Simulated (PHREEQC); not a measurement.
Dissolve 1.43 mmol/kgw CuSO4 and 1.3 mmol/kgw H3BO3 at 25 °C. Closed to the air; pH follows from the charge balance.

The numbers come from PHREEQC with the ion-association model, wateq4f.dat.

Task: Give the saturation index SI = log(IAP/K) of Chalcanthite (CuSO4:5H2O), Cu(OH)2 (Cu(OH)2), Tenorite (CuO), Antlerite (Cu3(OH)4SO4), Brochantite (Cu4(OH)6SO4), before anything precipitates. Which could form?

Result: Chalcanthite -3.42; Cu(OH)2 -1.16; Tenorite -0.14; Antlerite +0.60; Brochantite +1.03. Supersaturated: Antlerite, Brochantite. (pH 5.25.)
